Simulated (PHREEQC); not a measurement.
Part of a PHREEQC output (ion-association model, phreeqc.dat) (species under 1e-09 mol/kgw left out):

```
Initial solution 1.

-----------------------------Solution composition------------------------------

	Elements           Molality       Moles

	Cl                2.800e-04   2.800e-04
	Fe(2)             1.400e-04   1.400e-04
	S(-2)             3.900e-02   3.900e-02

----------------------------Description of solution----------------------------

                                       pH  =   3.868      Charge balance
                                       pe  =   4.000
    Specific Conductance (µS/cm,  20°C)  = 70
                        Density (g/cm³)  =   0.99811
                               Volume (L)  =   1.00325
                        Activity of water  =   0.999
                 Ionic strength (mol/kgw)  =   3.940e-04
                       Mass of water (kg)  =   1.000e+00
                 Total alkalinity (eq/kg)  =   3.067e-15
                       Temperature (°C)  =  20.00
                  Electrical balance (eq)  =   6.400e-15
 Percent error, 100*(Cat-|An|)/(Cat+|An|)  =   0.00
                               Iterations  =  12
                                  Total H  = 1.110904e+02
                                  Total O  = 5.550622e+01

----------------------------Distribution of species----------------------------

                                               Log       Log       Log    mole V
   Species          Molality    Activity  Molality  Activity     Gamma  cm³/mol

   H+              1.384e-04   1.354e-04    -3.859    -3.868    -0.009      0.00
   H2O             5.551e+01   9.993e-01     1.744    -0.000     0.000     18.05
Cl            2.800e-04
   Cl-             2.800e-04   2.737e-04    -3.553    -3.563    -0.010     17.90
   FeCl+           3.012e-08   2.944e-08    -7.521    -7.531    -0.010     (0)
Fe(2)         1.400e-04
   Fe+2            8.518e-05   7.793e-05    -4.070    -4.108    -0.039    -22.50
   Fe(HS)2         5.462e-05   5.462e-05    -4.263    -4.263     0.000     (0)
   Fe(HS)3-        1.706e-07   1.668e-07    -6.768    -6.778    -0.010     (0)
   FeCl+           3.012e-08   2.944e-08    -7.521    -7.531    -0.010     (0)
S(-2)         3.900e-02
   H2S             3.886e-02   3.887e-02    -1.410    -1.410     0.000     37.14
   Fe(HS)2         5.462e-05   5.462e-05    -4.263    -4.263     0.000     (0)
   HS-             2.869e-05   2.804e-05    -4.542    -4.552    -0.010     20.34
   Fe(HS)3-        1.706e-07   1.668e-07    -6.768    -6.778    -0.010     (0)

------------------------------Saturation indices-------------------------------

  Phase               SI** log IAP   log K(293 K,   1 atm)

  FeS(ppt)         -0.88     -4.79   -3.92  FeS
  H2(g)           -15.78    -18.86   -3.09  H2
  H2O(g)           -1.63     -0.00    1.63  H2O
  H2S(g)           -0.42     -8.42   -8.00  H2S
  Mackinawite      -0.14     -4.79   -4.65  FeS
  O2(g)           -53.44    -56.29   -2.85  O2
  Pyrite           21.14      2.52  -18.62  FeS2
  Sulfur            9.33     14.33    5.00  S

**For a gas, SI = log10(fugacity). Fugacity = pressure * phi / 1 atm.
  For ideal gases, phi = 1.
```

**Question.** What share of the Fe does its main species hold, and what mean charge does dissolved Fe carry?

**Answer.** Fe+2 holds 61 % of the Fe; over all its species the charge per Fe is 1.22.

This is a speciation only: nothing precipitates in the calculation. Rows of some solids may be left out of the saturation table. The pe isn't typed and stays at its default of 4, so the indices of metals, sulfur and redox gases mean little.
